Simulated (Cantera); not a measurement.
Standard-state values (1 bar) from the NASA 1993 polynomials, evaluated with Cantera. Values are per mole of reaction as written; species without (g) are pure solids or liquids, kept so even where they would boil at 1 bar.

Fe2O3 + 3 SO3(g) = Fe2(SO4)3

```json
[
 {"T (K)": "300", "ΔH° (kJ)": "-570.5", "ΔS° (J/K)": "-550.1", "ΔG° (kJ)": "-405.4", "log10 K": "70.59"},
 {"T (K)": "623", "ΔH° (kJ)": "-565.3", "ΔS° (J/K)": "-539.0", "ΔG° (kJ)": "-229.5", "log10 K": "19.24"},
 {"T (K)": "648", "ΔH° (kJ)": "-564.8", "ΔS° (J/K)": "-538.2", "ΔG° (kJ)": "-216.0", "log10 K": "17.41"},
 {"T (K)": "673", "ΔH° (kJ)": "-564.3", "ΔS° (J/K)": "-537.5", "ΔG° (kJ)": "-202.6", "log10 K": "15.72"},
 {"T (K)": "698", "ΔH° (kJ)": "?", "ΔS° (J/K)": "?", "ΔG° (kJ)": "?", "log10 K": "?"},
 {"T (K)": "723", "ΔH° (kJ)": "-563.4", "ΔS° (J/K)": "-536.2", "ΔG° (kJ)": "-175.7", "log10 K": "12.69"},
 {"T (K)": "748", "ΔH° (kJ)": "-563.0", "ΔS° (J/K)": "-535.7", "ΔG° (kJ)": "-162.3", "log10 K": "11.33"},
 {"T (K)": "773", "ΔH° (kJ)": "-562.6", "ΔS° (J/K)": "-535.2", "ΔG° (kJ)": "-148.9", "log10 K": "10.06"},
 {"T (K)": "798", "ΔH° (kJ)": "-562.3", "ΔS° (J/K)": "-534.8", "ΔG° (kJ)": "-135.6", "log10 K": "8.87"},
 {"T (K)": "823", "ΔH° (kJ)": "?", "ΔS° (J/K)": "?", "ΔG° (kJ)": "?", "log10 K": "?"},
 {"T (K)": "848", "ΔH° (kJ)": "?", "ΔS° (J/K)": "?", "ΔG° (kJ)": "?", "log10 K": "?"}
]
```

Problem. Some entries are withheld; supply them.

Solution. 
- 698, ΔH° (kJ): -563.9
- 698, ΔS° (J/K): -536.9
- 698, ΔG° (kJ): -189.1
- 698, log10 K: 14.15
- 823, ΔH° (kJ): -562.0
- 823, ΔS° (J/K): -534.4
- 823, ΔG° (kJ): -122.2
- 823, log10 K: 7.76
- 848, ΔH° (kJ): -561.6
- 848, ΔS° (J/K): -534.0
- 848, ΔG° (kJ): -108.8
- 848, log10 K: 6.70
